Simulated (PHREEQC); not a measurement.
PHREEQC input (ion-association model, wateq4f.dat):

```
SOLUTION_SPECIES
  PO4-3 + 3H+ = H3PO4  # constants of phreeqc.dat
    -log_k 21.721
    -delta_h -10.1 kJ
SOLUTION 1
  temp 25
  units mol/kgw
  pH 7 charge
  P 0.28
  Na 0.28
  K 0.17
END
```

Output:

```
Initial solution 1.

-----------------------------Solution composition------------------------------

	Elements           Molality       Moles

	K                 1.700e-01   1.700e-01
	Na                2.800e-01   2.800e-01
	P                 2.800e-01   2.800e-01

----------------------------Description of solution----------------------------

                                       pH  =   6.805      Charge balance
                                       pe  =   4.000
                        Activity of water  =   0.988
                 Ionic strength (mol/kgw)  =   5.709e-01
                       Mass of water (kg)  =   1.000e+00
                 Total alkalinity (eq/kg)  =   1.700e-01
                       Temperature (°C)  =  25.00
                  Electrical balance (eq)  =   9.268e-12
 Percent error, 100*(Cat-|An|)/(Cat+|An|)  =   0.00
                               Iterations  =   8
                                  Total H  = 1.114024e+02
                                  Total O  = 5.662622e+01

----------------------------Distribution of species----------------------------

                                               Log       Log       Log    mole V
   Species          Molality    Activity  Molality  Activity     Gamma  cm³/mol

   H+              2.061e-07   1.566e-07    -6.686    -6.805    -0.119      0.00
   OH-             1.015e-07   6.314e-08    -6.993    -7.200    -0.206     (0)
   H2O             5.551e+01   9.880e-01     1.744    -0.005     0.000     18.07
H(0)          3.047e-25
   H2              1.523e-25   1.737e-25   -24.817   -24.760     0.057     (0)
K             1.700e-01
   K+              1.613e-01   1.023e-01    -0.792    -0.990    -0.198     (0)
   KHPO4-          8.699e-03   5.954e-03    -2.061    -2.225    -0.165     (0)
Na            2.800e-01
   Na+             2.641e-01   1.867e-01    -0.578    -0.729    -0.151     (0)
   NaHPO4-         1.587e-02   1.087e-02    -1.799    -1.964    -0.165     (0)
O(0)          0.000e+00
   O2              0.000e+00   0.000e+00   -42.927   -42.870     0.057     (0)
P             2.800e-01
   HPO4-2          1.454e-01   2.984e-02    -0.837    -1.525    -0.688     (0)
   H2PO4-          1.100e-01   7.529e-02    -0.959    -1.123    -0.165     (0)
   NaHPO4-         1.587e-02   1.087e-02    -1.799    -1.964    -0.165     (0)
   KHPO4-          8.699e-03   5.954e-03    -2.061    -2.225    -0.165     (0)
   PO4-3           3.030e-06   8.588e-08    -5.519    -7.066    -1.548     (0)
   H3PO4           1.523e-06   1.736e-06    -5.817    -5.760     0.057     (0)

------------------------------Saturation indices-------------------------------

  Phase               SI** log IAP   log K(298 K,   1 atm)

  H2(g)           -21.61    -24.76   -3.15  H2
  H2O(g)           -1.52     -0.01    1.51  H2O
  O2(g)           -39.98    -42.87   -2.89  O2

**For a gas, SI = log10(fugacity). Fugacity = pressure * phi / 1 atm.
  For ideal gases, phi = 1.
```

This is a speciation only: nothing precipitates in the calculation. H3PO4, which wateq4f.dat lacks, is added to it with the constant of phreeqc.dat. Rows of some solids may be left out of the saturation table. The pe isn't typed and stays at its default of 4, so the indices of metals, sulfur and redox gases mean little.
